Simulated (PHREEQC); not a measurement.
## Alkaline etch or developer: speciation

Dissolve 0.068 mol NaOH, 0.00014 mol H4SiO4 and 0.052 mol Na2CO3 per kg of water at 25 °C. Closed to the air; pH follows from the charge balance.

The numbers come from PHREEQC with the ion-association model, phreeqc.dat.

### Question
Give the saturation index SI = log(IAP/K) of SiO2(a) (SiO2), Chalcedony (SiO2), before anything precipitates. Which could form?

### Answer
SiO2(a) -4.37; Chalcedony -3.53. All of them are undersaturated. (pH 12.68.)
